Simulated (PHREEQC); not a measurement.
PHREEQC input (ion-association model, phreeqc.dat):

```
SOLUTION 1
  temp 25
  units mol/kgw
  pH 7 charge
  F 0.3872
  Si 0.064
  N(-3) 0.128
  P 0.00072
END
```

Output (species under 1e-12 mol/kgw left out):

```
Initial solution 1.

-----------------------------Solution composition------------------------------

	Elements           Molality       Moles

	F                 3.872e-01   3.872e-01
	N(-3)             1.280e-01   1.280e-01
	P                 7.200e-04   7.200e-04
	Si                6.400e-02   6.400e-02

----------------------------Description of solution----------------------------

                                       pH  =   2.806      Charge balance
                                       pe  =   4.000
    Specific Conductance (µS/cm,  25°C)  = 8166
                        Density (g/cm³)  =   1.00334
                               Volume (L)  =   1.00819
                        Activity of water  =   0.997
                 Ionic strength (mol/kgw)  =   1.936e-01
                       Mass of water (kg)  =   1.000e+00
                 Total alkalinity (eq/kg)  =  -2.599e-01
                       Temperature (°C)  =  25.00
                  Electrical balance (eq)  =   8.318e-14
 Percent error, 100*(Cat-|An|)/(Cat+|An|)  =   0.00
                               Iterations  =  12
                                  Total H  = 1.115322e+02
                                  Total O  = 5.551032e+01

----------------------------Distribution of species----------------------------

                                               Log       Log       Log    mole V
   Species          Molality    Activity  Molality  Activity     Gamma  cm³/mol

   H+              1.956e-03   1.562e-03    -2.709    -2.806    -0.098      0.00
   OH-             9.099e-12   6.456e-12   -11.041   -11.190    -0.149     -3.51
   H2O             5.551e+01   9.966e-01     1.744    -0.001     0.000     18.07
F             3.872e-01
   SiF6-2          6.369e-02   1.919e-02    -1.196    -1.717    -0.521     44.11
   HF              3.065e-03   3.205e-03    -2.514    -2.494     0.019     12.50
   F-              1.928e-03   1.368e-03    -2.715    -2.864    -0.149     -0.93
   HF2-            2.250e-05   1.682e-05    -4.648    -4.774    -0.126     22.45
N(-3)         1.280e-01
   NH4+            1.280e-01   8.757e-02    -0.893    -1.058    -0.165     18.25
   NH3             3.055e-08   3.194e-08    -7.515    -7.496     0.019     24.42
P             7.200e-04
   H2PO4-          6.182e-04   4.625e-04    -3.209    -3.335    -0.126     33.81
   H3PO4           1.017e-04   1.064e-04    -3.992    -3.973     0.019     47.41
   HPO4-2          6.101e-08   1.838e-08    -7.215    -7.736    -0.521      8.25
Si            6.400e-02
   SiF6-2          6.369e-02   1.919e-02    -1.196    -1.717    -0.521     44.11
   H4SiO4          3.064e-04   3.204e-04    -3.514    -3.494     0.019     52.08
   H3SiO4-         4.194e-11   3.023e-11   -10.377   -10.520    -0.142     28.36

------------------------------Saturation indices-------------------------------

  Phase               SI** log IAP   log K(298 K,   1 atm)

  Chalcedony        0.06     -3.49   -3.55  SiO2
  H2(g)           -13.66    -16.76   -3.10  H2
  H2O(g)           -1.50     -0.00    1.50  H2O
  NH3(g)           -9.29     -7.50    1.80  NH3
  O2(g)           -55.97    -58.86   -2.89  O2
  Quartz            0.49     -3.49   -3.98  SiO2
  SiO2(a)          -0.78     -3.49   -2.71  SiO2

**For a gas, SI = log10(fugacity). Fugacity = pressure * phi / 1 atm.
  For ideal gases, phi = 1.
```

No solid was allowed to form. Examples of supersaturated solids here: Quartz (slow to form), Chalcedony (slow to form). Others may be too. Species that the database lacks are ignored. SiF6-2 is the database's only silicon fluoride. Rows of some solids may be left out of the saturation table. The pe isn't typed and stays at its default of 4, so the indices of metals, sulfur and redox gases mean little. The printed conductance leaves out ions that have no diffusion coefficient in the database.
